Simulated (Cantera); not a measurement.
What does this Cantera script print?

```python
import numpy as np
import cantera as ct

gas = ct.Solution("gri30.yaml")
gas.TPX = 1500, 101325, {'C2H4': 1, 'O2': 1.76, 'N2': 6.64}
reactor = ct.IdealGasReactor(gas, energy="on", clone=False)
net = ct.ReactorNet([reactor])
net.rtol, net.atol = 1e-08, 1e-16
show = ['C2H4', 'O2', 'CO', 'CH2O', 'O', 'H2O2', 'C2H2']
times = np.geomspace(1e-06, 0.2, 14)

steps = ct.SolutionArray(gas, extra=["t"])
rows = []
print(f"{'t/s':>10s}{'T/K':>9s}{'P/Pa':>11s}" + "".join(f"{s:>11s}" for s in show))
for t in times:
    while net.time < t:
        t_next = net.step()
        steps.append(gas.state, t=t_next)
    rows.append([np.interp(t, steps.t, y) for y in (steps.T, steps.P, *steps(*show).X.T)])
    print(f"{t:10.3e}{rows[-1][0]:9.1f}{rows[-1][1]:11.4g}" + "".join(f"{x:11.3e}" for x in rows[-1][2:]))
rate = np.gradient(steps.T, steps.t)
print("integrator steps:", len(steps.t))
if steps.T.max() > steps.T[0] + 200:
    print(f"time of steepest temperature rise: {steps.t[rate.argmax()]:.4e} s")
gas.TPX = 1500, 101325, {'C2H4': 1, 'O2': 1.76, 'N2': 6.64}
gas.equilibrate("UV")
print(f"equilibrium (UV): T = {gas.T:.1f} K  " + "  ".join(f"{s} {gas[s].X[0]:.3e}" for s in show))
```

Result:

```
       t/s      T/K       P/Pa       C2H4         O2         CO       CH2O          O       H2O2       C2H2
 1.000e-06   1500.0  1.013e+05  1.064e-01  1.872e-01  2.190e-09  9.266e-10  4.919e-10  7.430e-17  1.071e-06
 2.557e-06   1500.0  1.013e+05  1.064e-01  1.872e-01  1.930e-08  7.049e-09  1.975e-09  9.520e-15  2.739e-06
 6.539e-06   1500.0  1.013e+05  1.064e-01  1.872e-01  3.457e-07  1.203e-07  2.143e-08  4.570e-12  7.048e-06
 1.672e-05   1500.4  1.014e+05  1.061e-01  1.870e-01  1.008e-04  3.624e-05  5.756e-06  3.907e-07  3.302e-05
 4.276e-05   3116.3  2.451e+05  1.452e-18  1.814e-03  1.564e-01  1.290e-08  3.604e-03  1.301e-07  5.550e-14
 1.094e-04   3067.8   2.42e+05  7.246e-19  1.982e-03  1.563e-01  1.095e-08  4.032e-03  1.171e-07  2.984e-14
 2.797e-04   3059.4  2.414e+05  7.336e-19  1.875e-03  1.566e-01  1.095e-08  3.874e-03  1.114e-07  2.969e-14
 7.152e-04   3057.8  2.413e+05  7.434e-19  1.845e-03  1.567e-01  1.097e-08  3.826e-03  1.101e-07  2.993e-14
 1.829e-03   3057.8  2.413e+05  7.435e-19  1.845e-03  1.567e-01  1.098e-08  3.826e-03  1.101e-07  2.993e-14
 4.677e-03   3057.8  2.413e+05  7.435e-19  1.845e-03  1.567e-01  1.098e-08  3.826e-03  1.101e-07  2.993e-14
 1.196e-02   3057.8  2.413e+05  7.435e-19  1.845e-03  1.567e-01  1.098e-08  3.826e-03  1.101e-07  2.993e-14
 3.058e-02   3057.8  2.413e+05  7.435e-19  1.845e-03  1.567e-01  1.098e-08  3.826e-03  1.101e-07  2.993e-14
 7.821e-02   3057.8  2.413e+05  7.435e-19  1.845e-03  1.567e-01  1.098e-08  3.826e-03  1.101e-07  2.993e-14
 2.000e-01   3057.8  2.413e+05  7.435e-19  1.845e-03  1.567e-01  1.098e-08  3.826e-03  1.101e-07  2.993e-14
integrator steps: 1529
time of steepest temperature rise: 2.8524e-05 s
equilibrium (UV): T = 3057.8 K  C2H4 7.843e-19  O2 1.845e-03  CO 1.567e-01  CH2O 1.098e-08  O 3.826e-03  H2O2 1.101e-07  C2H2 3.138e-14
```

Cantera simulation using GRI-Mech 3.0 (53 species, 325 reactions); the numbers are that mechanism's predictions, not measurements. GRI-Mech 3.0 was tuned for natural gas; its chemistry of ethylene as a main component is partial and can be far from experiment. Above 3000 K some thermodynamic fits are extrapolated.
